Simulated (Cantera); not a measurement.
## Adiabatic ignition

An adiabatic, constant-volume homogeneous reactor starts with C2H4 : O2 : N2 = 1 : 4.17 : 15.7 (molar parts), at 1523 K and 1.30 bar.

Model: GRI-Mech 3.0 (53 species, 325 reactions), integrated in Cantera. GRI-Mech 3.0 was tuned for natural gas; its chemistry of ethylene as a main component is partial and can be far from experiment.

```tsv
t (s)	T (K)	P (bar)	x C2H4	x O2	x C2H	x HO2	x H2O2
1.00e-6	1523	1.30	0.0479	0.200	<1e-12	1.88e-9	<1e-12
3.88e-6	1523	1.30	0.0479	0.200	<1e-12	5.50e-8	<1e-12
1.51e-5	1523	1.30	0.0477	0.200	1.13e-10	7.10e-5	2.93e-7
5.85e-5	2769	2.47	<1e-12	0.0646	<1e-12	1.12e-5	2.55e-7
0.000227	2896	2.56	<1e-12	0.0602	<1e-12	1.48e-5	4.23e-7
0.000881	2884	2.55	<1e-12	0.0555	<1e-12	1.36e-5	4.02e-7
0.00342	2881	2.55	<1e-12	0.0547	<1e-12	1.34e-5	3.98e-7
0.0133	2881	2.55	<1e-12	0.0547	<1e-12	1.34e-5	3.98e-7
0.0515	2881	2.55	<1e-12	0.0547	<1e-12	1.34e-5	3.98e-7
0.200	2881	2.55	<1e-12	0.0547	<1e-12	1.34e-5	3.98e-7
```
x: mole fraction; the columns are a selection and need not sum to one.

```
Quantity                                                          Result
---------------------------------  -------------------------------------
time of steepest temperature rise                                25.6 µs
temperature at 0.200 s                                            2881 K
equilibrium temperature                                           2881 K
x(C2H4) at 0.200 s                 <1e-12 (gas-phase equilibrium <1e-12)
x(O2) at 0.200 s                   0.0547 (gas-phase equilibrium 0.0547)
x(C2H) at 0.200 s                  <1e-12 (gas-phase equilibrium <1e-12)
```
